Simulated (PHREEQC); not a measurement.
Part of a PHREEQC output (ion-association model, phreeqc.dat) (species under 1e-09 mol/kgw left out):

```
Initial solution 1.

-----------------------------Solution composition------------------------------

	Elements           Molality       Moles

	Cl                4.300e-02   4.300e-02
	Na                2.300e-04   2.300e-04
	S(6)              4.400e-02   4.400e-02
	Zn                4.400e-02   4.400e-02

----------------------------Description of solution----------------------------

                                       pH  =   1.595      Charge balance
                                       pe  =   4.000
    Specific Conductance (µS/cm,  25°C)  = 16129
                        Density (g/cm³)  =   1.02656
                               Volume (L)  =   0.98258
                        Activity of water  =   0.998
                 Ionic strength (mol/kgw)  =   1.480e-01
                       Mass of water (kg)  =   1.000e+00
                 Total alkalinity (eq/kg)  =  -4.277e-02
                       Temperature (°C)  =  25.00
                           Pressure (atm)  = 500.00
                  Electrical balance (eq)  =   3.520e-10
 Percent error, 100*(Cat-|An|)/(Cat+|An|)  =   0.00
                               Iterations  =   8
                                  Total H  = 1.110552e+02
                                  Total O  = 5.568222e+01

----------------------------Distribution of species----------------------------

                                               Log       Log       Log    mole V
   Species          Molality    Activity  Molality  Activity     Gamma  cm³/mol

   H+              3.123e-02   2.540e-02    -1.505    -1.595    -0.090      0.00
   H2O             5.551e+01   9.975e-01     1.744    -0.001     0.000     17.68
Cl            4.300e-02
   Cl-             4.153e-02   3.086e-02    -1.382    -1.511    -0.129     18.66
   ZnCl+           1.454e-03   1.084e-03    -2.837    -2.965    -0.127    -12.18
   ZnCl2           4.834e-06   5.002e-06    -5.316    -5.301     0.015    101.94
   ZnCl3-          2.055e-06   1.533e-06    -5.687    -5.815    -0.127     13.70
   ZnCl4-2         7.521e-09   2.549e-09    -8.124    -8.594    -0.470    141.71
Na            2.300e-04
   Na+             2.232e-04   1.716e-04    -3.651    -3.766    -0.114      0.36
   NaSO4-          6.766e-06   5.204e-06    -5.170    -5.284    -0.114     14.18
S(6)          4.400e-02
   SO4-2           1.811e-02   6.052e-03    -1.742    -2.218    -0.476     13.83
   HSO4-           1.154e-02   8.829e-03    -1.938    -2.054    -0.116     39.64
   ZnSO4           8.126e-03   8.408e-03    -2.090    -2.075     0.015     21.71
   Zn(SO4)2-2      3.111e-03   1.066e-03    -2.507    -2.972    -0.465    -10.86
   NaSO4-          6.766e-06   5.204e-06    -5.170    -5.284    -0.114     14.18
Zn            4.400e-02
   Zn+2            3.130e-02   1.061e-02    -1.504    -1.974    -0.470    -20.66
   ZnSO4           8.126e-03   8.408e-03    -2.090    -2.075     0.015     21.71
   Zn(SO4)2-2      3.111e-03   1.066e-03    -2.507    -2.972    -0.465    -10.86
   ZnCl+           1.454e-03   1.084e-03    -2.837    -2.965    -0.127    -12.18
   ZnCl2           4.834e-06   5.002e-06    -5.316    -5.301     0.015    101.94
   ZnCl3-          2.055e-06   1.533e-06    -5.687    -5.815    -0.127     13.70
   ZnCl4-2         7.521e-09   2.549e-09    -8.124    -8.594    -0.470    141.71

------------------------------Saturation indices-------------------------------

  Phase               SI** log IAP   log K(298 K, 500 atm)

  H2(g)           -11.24    -14.59   -3.35  H2
  H2O(g)           -1.35     -0.00    1.35  H2O
  Halite           -6.92     -5.28    1.64  NaCl
  O2(g)           -60.50    -63.65   -3.16  O2
  Zn(OH)2(e)      -10.16      1.21   11.37  Zn(OH)2

**For a gas, SI = log10(fugacity). Fugacity = pressure * phi / 1 atm.
  For ideal gases, phi = 1.
```

Q: What share of the Cl does its main species hold, and what mean charge does dissolved Cl carry?

A: Cl- holds 97 % of the Cl; over all its species the charge per Cl is -0.93.

No solid was allowed to form. Under pressure, the constants of complexes without a molar volume in the database are unreliable. Rows of some solids may be left out of the saturation table. The pe isn't typed and stays at its default of 4, so the indices of metals, sulfur and redox gases mean little. The printed conductance leaves out ions that have no diffusion coefficient in the database. Solids without a molar volume get a wrong pressure term in the table.
